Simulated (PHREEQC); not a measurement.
PHREEQC input (Pitzer model, pitzer.dat):

```
SOLUTION 1
  temp 25
  units mol/kgw
  pH 7 charge
  K 1
  Cl 0.32
  Ca 0.16
  Si 0.001
END
```

Output (species under 1e-08 mol/kgw left out):

```
Initial solution 1.

-----------------------------Solution composition------------------------------

	Elements           Molality       Moles

	Ca                1.600e-01   1.600e-01
	Cl                3.200e-01   3.200e-01
	K                 1.000e+00   1.000e+00
	Si                1.000e-03   1.000e-03

----------------------------Description of solution----------------------------

                                       pH  =  13.772      Charge balance
                                       pe  =   4.000
    Specific Conductance (µS/cm,  25°C)  = 176955
                        Density (g/cm³)  =   1.05784
                               Volume (L)  =   1.01521
                        Activity of water  =   0.961
                 Ionic strength (mol/kgw)  =   1.481e+00
                       Mass of water (kg)  =   1.000e+00
                 Total alkalinity (eq/kg)  =   1.000e+00
                       Temperature (°C)  =  25.00
                  Electrical balance (eq)  =   3.684e-12
 Percent error, 100*(Cat-|An|)/(Cat+|An|)  =   0.00
                               Iterations  =  23
                         Gamma iterations  =   4
                      Osmotic coefficient  =   0.88579
                         Density of water  =   0.99704
                                  Total H  = 1.120125e+02
                                  Total O  = 5.650823e+01

----------------------------Distribution of species----------------------------

                                                    MacInnes  MacInnes
                                MacInnes       Log       Log       Log    mole V
   Species          Molality    Activity  Molality  Activity     Gamma  cm³/mol

   OH-             9.980e-01   5.757e-01    -0.001    -0.240    -0.239     -1.38
   H2O             5.551e+01   9.612e-01     1.744    -0.017     0.000     18.07
Ca            1.600e-01
   Ca+2            1.600e-01   4.486e-03    -0.796    -2.348    -1.552    -16.20
Cl            3.200e-01
   Cl-             3.200e-01   1.870e-01    -0.495    -0.728    -0.233     19.13
K             1.000e+00
   K+              1.000e+00   7.084e-01    -0.000    -0.150    -0.150     10.08
Si            1.000e-03
   H2SiO4-2        9.848e-04   2.641e-05    -3.007    -4.578    -1.572     (0)
   H3SiO4-         1.521e-05   6.561e-06    -4.818    -5.183    -0.365     29.09

------------------------------Saturation indices-------------------------------

  Phase               SI** log IAP   log K(298 K,   1 atm)

  Chalcedony       -5.54     -9.09   -3.55  SiO2
  H2O(g)           -1.52     -0.02    1.50  H2O
  Portlandite       2.36     -2.83   -5.19  Ca(OH)2
  Quartz           -5.11     -9.09   -3.98  SiO2
  SiO2(a)          -6.43     -9.09   -2.66  SiO2
  Sylvite          -1.78     -0.88    0.90  KCl

**For a gas, SI = log10(fugacity). Fugacity = pressure * phi / 1 atm.
  For ideal gases, phi = 1.
```

This is a speciation only: nothing precipitates in the calculation. The solution is supersaturated, for example in Portlandite, so a real one may precipitate; this is no full list. In brines, pH and single-ion activities rest on the MacInnes convention. Rows of some solids may be left out of the saturation table. The pe isn't typed and stays at its default of 4, so the indices of metals, sulfur and redox gases mean little.
